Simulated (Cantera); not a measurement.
A perfectly stirred reactor is fed with C2H4 : O2 : N2 = 1 : 2.73 : 10.3 (molar parts), at 10.0 bar; it is adiabatic with a 475 K inlet, and is followed from long to short residence time, starting on the burning branch (τ in s: 0.32, 0.12, 0.046, 0.018, 0.0067, 0.0025, 0.00097, 0.00037, 0.00014, 5.3e-05).

Cantera simulation using GRI-Mech 3.0 (53 species, 325 reactions); the numbers are that mechanism's predictions, not measurements. GRI-Mech 3.0 was tuned for natural gas; its chemistry of ethylene as a main component is partial and can be far from experiment.

**Question.** Predict: blow-out, bracketed by the residence times tried; x(C2H4) at τ = 0.320 s; x(O2) at τ = 0.320 s; x(CH3) at τ = 0.320 s; x(HCN) at τ = 0.320 s; x(C2H4) at τ = 2.50 ms; x(O2) at τ = 2.50 ms; x(CH3) at τ = 2.50 ms; x(HCN) at τ = 2.50 ms.

**Answer.** 
```json
{
 "blow_out_bracketed_by_the_residence_times_tried": "burning at 53.0 µs, the shortest tried",
 "x(C2H4) at τ = 0.320 s": "4.27e-8",
 "x(O2) at τ = 0.320 s": "0.00164",
 "x(CH3) at τ = 0.320 s": "2.27e-8",
 "x(HCN) at τ = 0.320 s": "4.46e-8",
 "x(C2H4) at τ = 2.50 ms": "4.48e-6",
 "x(O2) at τ = 2.50 ms": "0.00281",
 "x(CH3) at τ = 2.50 ms": "1.97e-6",
 "x(HCN) at τ = 2.50 ms": "2.44e-6"
}
```
